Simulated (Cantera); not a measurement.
A closed system holds: 1 mol CHF3, 0.37 mol HCl, 2.4 mol H2, held at 420 Pa.

These are equilibrium values from Cantera (NASA tables, ideal gas, pure condensed phases), not measurements of a reactor. Candidate condensed phases: C, C6H6, C7H8, C8H18; 118 gas species. The numbers say what is thermodynamically allowed, not how fast it happens. All values below are at 2298 K.

Base state: HF 0.601, H2 0.249, H 0.0738, HCl 0.0612, Cl 0.0130, C2H2 (acetylene) 0.00107, F 0.000210, C2H 1.42e-5 (mole fractions); condensed: C(graphite).

**Question.** What changes in the equilibrium state with this change: HCl from 0.37 to 0.93 mol?

**Answer.** 
```json
[
 {"species": "HF", "before": "0.601", "after": "0.534"},
 {"species": "H2", "before": "0.249", "after": "0.228"},
 {"species": "HCl", "before": "0.0612", "after": "0.135"},
 {"species": "Cl", "before": "0.0130", "after": "0.0302"},
 {"species": "H", "before": "0.0738", "after": "0.0706"},
 {"species": "C2H2 (acetylene)", "before": "0.00107", "after": "0.000977"},
 {"species": "F", "before": "0.000210", "after": "0.000195"},
 {"species": "C2H", "before": "1.42e-5", "after": "1.36e-5"},
 {"species": "C(graphite), mol", "before": "0.989", "after": "0.989"}
]
```
